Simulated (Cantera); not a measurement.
Source: NASA polynomial tables (part measured, part estimated), evaluated in Cantera. Values are per mole of reaction as written; species without (g) are pure solids or liquids, kept so even where they would boil at 1 bar.

Task: Between 1223 and 1523 K, where is each reaction favourable under standard conditions?
- 2 NO(g) + 3 SrF2 = 2 O(g) + 2 NF3(g) + 3 Sr

Result: 
- 2 NO(g) + 3 SrF2 = 2 O(g) + 2 NF3(g) + 3 Sr: ΔG° is 3306 kJ at 1223 K and 3211 kJ at 1523 K; it stays positive (K < 1). ΔH° is 3667 kJ and ΔS° 299 J/K at 1523 K.
